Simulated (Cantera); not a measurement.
## Transport properties of process gases

Gas mixture: 56.0 % NH3, 24.2 % H2O, 19.8 % CH4, at 0.0227 atm, frozen composition.

Cantera's kinetic-theory transport with the Lennard-Jones parameters of GRI-Mech 3.0, ideal gas; thermal conductivity in the mixture-averaged form. Polar gases are described roughly by these parameters.

```
T (K)  ρ (kg/m³)  cp (J/kg/K)  μ (µPa s)  λ (mW/m/K)     Pr  D (cm²/s) CH4  D (cm²/s) H  D (cm²/s) NH3
-----  ---------  -----------  ---------  ----------  -----  -------------  -----------  -------------
400       0.0118         2223       14.0        43.6  0.716           17.2         91.3           16.1
500      0.00945         2416       17.4        58.5  0.720           26.3          138           25.1
600      0.00787         2613       20.8        74.8  0.725           36.8          192           35.8
700      0.00675         2801       24.0        92.2  0.729           48.8          253           48.2
800      0.00590         2972       27.1         110  0.731           62.0          321           62.0
900      0.00525         3132       30.1         129  0.732           76.4          394           77.3
```
D: mixture-averaged diffusion coefficient of that species in the mixture.
